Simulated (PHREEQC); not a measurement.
PHREEQC input (Pitzer model, pitzer.dat):

```
SOLUTION 1
  temp 25
  units mol/kgw
  pH 7 charge
  Cl 1.41
  K 0.534
  S(6) 0.012
  Mg 0.45
END
```

Output (species under 1e-08 mol/kgw left out):

```
Initial solution 1.

-----------------------------Solution composition------------------------------

	Elements           Molality       Moles

	Cl                1.410e+00   1.410e+00
	K                 5.340e-01   5.340e-01
	Mg                4.500e-01   4.500e-01
	S(6)              1.200e-02   1.200e-02

----------------------------Description of solution----------------------------

                                       pH  =   6.307      Charge balance
                                       pe  =   4.000
    Specific Conductance (µS/cm,  25°C)  = 93534
                        Density (g/cm³)  =   1.05447
                               Volume (L)  =   1.02702
                        Activity of water  =   0.960
                 Ionic strength (mol/kgw)  =   1.896e+00
                       Mass of water (kg)  =   1.000e+00
                 Total alkalinity (eq/kg)  =   8.042e-15
                       Temperature (°C)  =  25.00
                  Electrical balance (eq)  =  -1.947e-10
 Percent error, 100*(Cat-|An|)/(Cat+|An|)  =  -0.00
                               Iterations  =  11
                         Gamma iterations  =   4
                      Osmotic coefficient  =   0.94795
                         Density of water  =   0.99704
                                  Total H  = 1.110124e+02
                                  Total O  = 5.555422e+01

----------------------------Distribution of species----------------------------

                                                    MacInnes  MacInnes
                                MacInnes       Log       Log       Log    mole V
   Species          Molality    Activity  Molality  Activity     Gamma  cm³/mol

   H+              4.567e-07   4.928e-07    -6.340    -6.307     0.033      0.00
   OH-             6.533e-08   1.971e-08    -7.185    -7.705    -0.520     -0.77
   H2O             5.551e+01   9.597e-01     1.744    -0.018     0.000     18.07
Cl            1.410e+00
   Cl-             1.410e+00   8.111e-01     0.149    -0.091    -0.240     19.26
K             5.340e-01
   K+              5.340e-01   3.479e-01    -0.272    -0.459    -0.186     10.29
Mg            4.500e-01
   Mg+2            4.500e-01   1.389e-01    -0.347    -0.857    -0.511    -19.67
   MgOH+           4.204e-07   4.198e-07    -6.376    -6.377    -0.001     (0)
S(6)          1.200e-02
   SO4-2           1.200e-02   3.738e-04    -1.921    -3.427    -1.507     21.11
   HSO4-           2.904e-08   1.755e-08    -7.537    -7.756    -0.219     41.38

------------------------------Saturation indices-------------------------------

  Phase               SI** log IAP   log K(298 K,   1 atm)

  Arcanite         -2.46     -4.34   -1.88  K2SO4
  Bischofite       -5.74     -1.15    4.59  MgCl2:6H2O
  Brucite          -5.39    -16.27  -10.88  Mg(OH)2
  Carnallite       -6.12     -1.70    4.42  KMgCl3:6H2O
  Epsomite         -2.56     -4.41   -1.85  MgSO4:7H2O
  H2O(g)           -1.52     -0.02    1.50  H2O
  Hexahydrite      -2.82     -4.39   -1.57  MgSO4:6H2O
  Kainite          -4.69     -4.89   -0.19  KMgClSO4:3H2O
  Kieserite        -4.04     -4.30   -0.27  MgSO4:H2O
  Leonhardite      -3.47     -4.36   -0.89  MgSO4:4H2O
  Leonite          -4.72     -8.70   -3.98  K2Mg(SO4)2:4H2O
  MgCl2_2H2O      -15.63     -1.07   14.56  MgCl2:2H2O
  MgCl2_4H2O       -8.09     -1.11    6.98  MgCl2:4H2O
  Misenite        -54.70    -65.50  -10.81  K8H6(SO4)7
  Pentahydrite     -3.09     -4.37   -1.28  MgSO4:5H2O
  Schoenite        -4.41     -8.74   -4.33  K2Mg(SO4)2:6H2O
  Sylvite          -1.45     -0.55    0.90  KCl

**For a gas, SI = log10(fugacity). Fugacity = pressure * phi / 1 atm.
  For ideal gases, phi = 1.
```

This is a speciation only: nothing precipitates in the calculation. Rows of some solids may be left out of the saturation table. The pe isn't typed and stays at its default of 4, so the indices of metals, sulfur and redox gases mean little.
